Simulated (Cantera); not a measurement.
Feed: 1 mol acetone, 1.5 mol CO2, held at 2050 K and 55.0 bar.

Cantera equilibrium calculation (NASA polynomials, part measured and part estimated; ideal gas, pure solids and liquids). Candidate condensed phases: C, C6H6, C7H8, C8H18, H2O; 110 gas species. The feed counts by its element totals alone. The ideal-gas law is rough above about 30 bar. Kinetics and transport are ignored.

Base state: CO 0.572, H2 0.422, CH4 0.00364, H2O 0.00128, C2H2 (acetylene) 0.000448, CO2 0.000365, H 0.000199, C2H4 5.32e-5 (mole fractions); condensed: C(graphite).

Task: What changes in the equilibrium state with this change: temperature from 2050 K to 2225 K?

Result: 
```csv
species,before,after
CO,0.572,0.572
H2,0.422,0.423
CH4,0.00364,0.00245
C2H2 (acetylene),0.000448,0.00124
H,0.000199,0.000568
CO2,0.000365,0.000177
CH3,3.37e-5,6.27e-5
H2O,0.00128,0.000700
C2H4,5.32e-5,6.28e-5
"C(graphite), mol",0.479,0.470
```

Task: What changes in the equilibrium state with this change: temperature from 2050 K to 973.15 K?

Result: 
| species | before | after |
|---|---|---|
| H2O | 0.00128 | 0.351 |
| CO2 | 0.000365 | 0.298 |
| H2 | 0.422 | 0.140 |
| CO | 0.572 | 0.0736 |
| CH4 | 0.00364 | 0.138 |
| C2H2 (acetylene) | 0.000448 | <1e-9 |
| H | 0.000199 | <1e-9 |
| C(graphite), mol | 0.479 | 2.50 |
